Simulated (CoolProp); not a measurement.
A single-stage vapour-compression cycle with the fluid: evaporating at 278.15 K (dew point), condensing at 306.15 K (bubble point), superheat 0 K, subcooling 0 K, compressor efficiency 0.85, no pressure losses. The same conditions are run with several fluids, on thermodynamics alone (safety and materials aside).

Computed with CoolProp (reference Helmholtz-energy equation of state of each fluid (propylene: Lemmon 2013; R236EA: Rui 2013; R407C: Lemmon 2003; R1234yf: Lemmon 2022; R1233zd(E): Akasaka 2022; R115: Lemmon 2016)). Blends and air are pseudo-pure fits.

```json
[
 {"fluid": "propylene", "cooling COP": "7.14", "pressure ratio": "2.07", "discharge temperature (K)": "315.6", "refrigerating effect (kJ/kg)": "297", "volumetric capacity (kJ/m³)": "4220"},
 {"fluid": "R236EA", "cooling COP": "7.35", "pressure ratio": "2.79", "discharge temperature (K)": "306.2", "refrigerating effect (kJ/kg)": "131", "volumetric capacity (kJ/m³)": "868"},
 {"fluid": "R407C", "cooling COP": "5.81", "pressure ratio": "2.68", "discharge temperature (K)": "324.4", "refrigerating effect (kJ/kg)": "163", "volumetric capacity (kJ/m³)": "3790"},
 {"fluid": "R1234yf", "cooling COP": "7.03", "pressure ratio": "2.28", "discharge temperature (K)": "306.5", "refrigerating effect (kJ/kg)": "122", "volumetric capacity (kJ/m³)": "2530"},
 {"fluid": "R1233zd(E)", "cooling COP": "7.62", "pressure ratio": "2.86", "discharge temperature (K)": "309.5", "refrigerating effect (kJ/kg)": "168", "volumetric capacity (kJ/m³)": "585"},
 {"fluid": "R115", "cooling COP": "6.63", "pressure ratio": "2.15", "discharge temperature (K)": "306.2", "refrigerating effect (kJ/kg)": "75.4", "volumetric capacity (kJ/m³)": "3000"}
]
```

The compression ends wet for: R236EA; R115.
